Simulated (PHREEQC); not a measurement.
Part of a PHREEQC output (ion-association model, wateq4f.dat) (species under 1e-09 mol/kgw left out):

```
Initial solution 1.

-----------------------------Solution composition------------------------------

	Elements           Molality       Moles

	Cl                1.140e-03   1.140e-03
	Cu(2)             5.100e-02   5.100e-02
	N(5)              1.020e-01   1.020e-01
	Rb                1.140e-03   1.140e-03

----------------------------Description of solution----------------------------

                                       pH  =   4.434      Charge balance
                                       pe  =   4.000
                        Activity of water  =   0.997
                 Ionic strength (mol/kgw)  =   1.540e-01
                       Mass of water (kg)  =   1.000e+00
                 Total alkalinity (eq/kg)  =   1.284e-11
                       Temperature (°C)  =  20.00
                  Electrical balance (eq)  =   2.344e-11
 Percent error, 100*(Cat-|An|)/(Cat+|An|)  =   0.00
                               Iterations  =   8
                                  Total H  = 1.110125e+02
                                  Total O  = 5.581226e+01

----------------------------Distribution of species----------------------------

                                               Log       Log       Log    mole V
   Species          Molality    Activity  Molality  Activity     Gamma  cm³/mol

   H+              4.547e-05   3.679e-05    -4.342    -4.434    -0.092      0.00
   H2O             5.551e+01   9.974e-01     1.744    -0.001     0.000     18.05
Cl            1.140e-03
   Cl-             1.098e-03   8.058e-04    -2.959    -3.094    -0.135     (0)
   CuCl+           4.148e-05   3.067e-05    -4.382    -4.513    -0.131     (0)
   CuCl2           1.213e-08   1.256e-08    -7.916    -7.901     0.015     (0)
Cu(2)         5.100e-02
   Cu+2            5.091e-02   1.814e-02    -1.293    -1.741    -0.448     (0)
   CuCl+           4.148e-05   3.067e-05    -4.382    -4.513    -0.131     (0)
   Cu2(OH)2+2      1.914e-05   6.387e-06    -4.718    -5.195    -0.477     (0)
   CuOH+           6.650e-06   4.918e-06    -5.177    -5.308    -0.131     (0)
   Cu(OH)2         2.688e-07   2.785e-07    -6.571    -6.555     0.015     (0)
   CuCl2           1.213e-08   1.256e-08    -7.916    -7.901     0.015     (0)
N(5)          1.020e-01
   NO3-            1.020e-01   7.334e-02    -0.991    -1.135    -0.143     (0)
Rb            1.140e-03
   Rb+             1.140e-03   8.664e-04    -2.943    -3.062    -0.119     (0)

------------------------------Saturation indices-------------------------------

  Phase               SI** log IAP   log K(293 K,   1 atm)

  Atacamite        -0.85      6.72    7.57  Cu2(OH)3Cl
  Cu(OH)2          -1.71      7.12    8.83  Cu(OH)2
  Cu2(OH)3NO3      -0.77      8.68    9.46  Cu2(OH)3NO3
  H2(g)           -16.87    -20.00   -3.13  H2
  H2O(g)           -1.64     -0.00    1.64  H2O
  Melanothallite  -11.81     -7.93    3.88  CuCl2
  O2(g)           -51.18    -54.03   -2.85  O2
  Tenorite         -0.68      7.13    7.81  CuO

**For a gas, SI = log10(fugacity). Fugacity = pressure * phi / 1 atm.
  For ideal gases, phi = 1.
```

### Question
What share of the Cl does its main species hold, and what mean charge does dissolved Cl carry?

### Answer
Cl- holds 96 % of the Cl; over all its species the charge per Cl is -0.93.

No solid was allowed to form. Complexes and solids missing from the database can't appear. Rows of some solids may be left out of the saturation table. The pe isn't typed and stays at its default of 4, so the indices of metals, sulfur and redox gases mean little.
